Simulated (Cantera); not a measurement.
Cantera run, input and output.

```python
import numpy as np
import cantera as ct

gas = ct.Solution("gri30.yaml")
gas.TP = 300, 80000
flame = ct.CounterflowDiffusionFlame(gas, width=0.02)
flame.fuel_inlet.X, flame.fuel_inlet.T = {'C2H6': 1}, 325
flame.oxidizer_inlet.X, flame.oxidizer_inlet.T = {'O2': 0.2, 'N2': 0.8}, 575
flame.set_refine_criteria(ratio=3, slope=0.12, curve=0.24, prune=0.03)
show = ['OH', 'H', 'NO', 'CO', 'C2H2']

rows = []
print(f"{'mdot':>8s}{'a_max':>10s}{'a_mean':>10s}{'Tmax/K':>9s}" + "".join(f"{s:>11s}" for s in show) + "   (peak mole fractions)")
for i, mdot in enumerate([0.2, 0.25, 0.32, 0.41, 0.52, 0.66, 0.84, 1.1, 1.4]):  # kg/m2/s on the oxidiser side
    flame.oxidizer_inlet.mdot, flame.fuel_inlet.mdot = mdot, 1.5 * mdot
    flame.solve(loglevel=0, auto=(i == 0))
    if flame.T.max() < max(325, 575) + 100:
        print(f"{mdot:8.3g}  no burning solution found from the previous one")
        break
    dT = np.abs(np.gradient(flame.T, flame.grid))
    rows.append([flame.strain_rate("max"), flame.strain_rate("mean"), flame.T.max(),
                 *(flame.X[gas.species_index(s)].max() for s in show), max(dT[0], dT[-1]) / dT.max()])
    print(f"{mdot:8.3g}{rows[-1][0]:10.1f}{rows[-1][1]:10.1f}{rows[-1][2]:9.1f}" + "".join(f"{x:11.3e}" for x in rows[-1][3:-1]))
```

Output:

```
    mdot     a_max    a_mean   Tmax/K         OH          H         NO         CO       C2H2   (peak mole fractions)
     0.2     243.2      37.6   2050.9  7.982e-03  5.417e-03  2.429e-04  6.284e-02  3.824e-02
    0.25     296.7      47.0   2035.9  7.899e-03  5.621e-03  2.301e-04  6.255e-02  3.699e-02
    0.32     370.2      60.1   2020.8  7.816e-03  5.846e-03  2.156e-04  6.235e-02  3.568e-02
    0.41     462.5      77.1   2005.9  7.718e-03  6.068e-03  2.000e-04  6.225e-02  3.429e-02
    0.52     573.0      97.7   1992.3  7.613e-03  6.271e-03  1.844e-04  6.227e-02  3.293e-02
    0.66     710.4     124.1   1978.9  7.496e-03  6.458e-03  1.679e-04  6.245e-02  3.149e-02
    0.84     882.9     157.9   1962.5  7.302e-03  6.592e-03  1.490e-04  6.265e-02  2.977e-02
     1.1    1125.8     206.8   1942.5  7.030e-03  6.680e-03  1.266e-04  6.314e-02  2.769e-02
     1.4    1398.3     263.1   1921.8  6.716e-03  6.682e-03  1.055e-04  6.384e-02  2.548e-02
```

Detailed kinetics in Cantera: GRI-Mech 3.0 (53 species, 325 reactions). GRI-Mech 3.0 has no aromatics or soot, which form on the fuel side of real flames. The maximum strain rate includes the flame's own expansion and is several times the mean.
